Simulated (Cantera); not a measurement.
A freely propagating, adiabatic, planar premixed flame of CH₄ : O₂ : N₂ = 1 : 1.54 : 4.77 (molar parts), equivalence ratio 1.3, unburnt at 625 K and 4950 Torr; mixture-averaged transport, grid criteria slope 0.08 and curve 0.16, no radiation.

Detailed kinetics in Cantera: GRI-Mech 3.0 (53 species, 325 reactions). Burning velocities carry a grid error of a few per cent, more on coarse grids.

x: mole fraction of selected species; z is measured from the peak of heat release.

```json
[
 {"z (mm)": "-0.226", "T (K)": "626", "u (m/s)": "0.789", "x CH₄": "0.136", "x O₂": "0.210", "x C₂H₄": "1.42e-7", "x CH₂CO": "<1e-8", "x O": "<1e-8", "x H₂O₂": "5.10e-8"},
 {"z (mm)": "-0.151", "T (K)": "632", "u (m/s)": "0.800", "x CH₄": "0.135", "x O₂": "0.209", "x C₂H₄": "2.37e-6", "x CH₂CO": "1.96e-7", "x O": "<1e-8", "x H₂O₂": "6.20e-7"},
 {"z (mm)": "-0.113", "T (K)": "654", "u (m/s)": "0.832", "x CH₄": "0.132", "x O₂": "0.206", "x C₂H₄": "1.42e-5", "x CH₂CO": "1.41e-6", "x O": "<1e-8", "x H₂O₂": "2.86e-6"},
 {"z (mm)": "-0.0753", "T (K)": "(withheld)", "u (m/s)": "0.998", "x CH₄": "0.122", "x O₂": "0.195", "x C₂H₄": "0.000126", "x CH₂CO": "1.67e-5", "x O": "1.54e-8", "x H₂O₂": "1.60e-5"},
 {"z (mm)": "-0.0377", "T (K)": "(withheld)", "u (m/s)": "1.69", "x CH₄": "0.0806", "x O₂": "0.144", "x C₂H₄": "0.00101", "x CH₂CO": "0.000192", "x O": "6.20e-6", "x H₂O₂": "4.06e-5"},
 {"z (mm)": "-0.0188", "T (K)": "(withheld)", "u (m/s)": "2.31", "x CH₄": "0.0433", "x O₂": "0.0930", "x C₂H₄": "0.00181", "x CH₂CO": "0.000429", "x O": "6.19e-5", "x H₂O₂": "1.14e-5"},
 {"z (mm)": "0", "T (K)": "(withheld)", "u (m/s)": "2.86", "x CH₄": "0.0118", "x O₂": "0.0409", "x C₂H₄": "0.000947", "x CH₂CO": "0.000315", "x O": "0.000240", "x H₂O₂": "4.86e-6"},
 {"z (mm)": "0.0188", "T (K)": "2299", "u (m/s)": "3.11", "x CH₄": "0.00166", "x O₂": "0.0132", "x C₂H₄": "8.85e-5", "x CH₂CO": "6.44e-5", "x O": "0.000382", "x H₂O₂": "1.19e-6"},
 {"z (mm)": "0.0377", "T (K)": "2357", "u (m/s)": "3.18", "x CH₄": "0.000206", "x O₂": "0.00427", "x C₂H₄": "3.08e-6", "x CH₂CO": "9.90e-6", "x O": "0.000410", "x H₂O₂": "4.27e-7"},
 {"z (mm)": "0.0753", "T (K)": "2393", "u (m/s)": "3.22", "x CH₄": "5.62e-6", "x O₂": "0.000946", "x C₂H₄": "<1e-8", "x CH₂CO": "3.49e-7", "x O": "0.000319", "x H₂O₂": "1.94e-7"},
 {"z (mm)": "0.151", "T (K)": "2422", "u (m/s)": "3.25", "x CH₄": "3.87e-8", "x O₂": "0.000368", "x C₂H₄": "<1e-8", "x CH₂CO": "<1e-8", "x O": "0.000179", "x H₂O₂": "1.13e-7"},
 {"z (mm)": "0.301", "T (K)": "2444", "u (m/s)": "3.28", "x CH₄": "<1e-8", "x O₂": "0.000172", "x C₂H₄": "<1e-8", "x CH₂CO": "<1e-8", "x O": "8.65e-5", "x H₂O₂": "6.10e-8"},
 {"z (mm)": "0.603", "T (K)": "2455", "u (m/s)": "3.29", "x CH₄": "<1e-8", "x O₂": "9.53e-5", "x C₂H₄": "<1e-8", "x CH₂CO": "<1e-8", "x O": "4.96e-5", "x H₂O₂": "3.70e-8"}
]
```

Question: What belongs in the gaps?

Answer: 
- -0.0753, T (K): 774
- -0.0377, T (K): 1285
- -0.0188, T (K): 1725
- 0, T (K): 2114
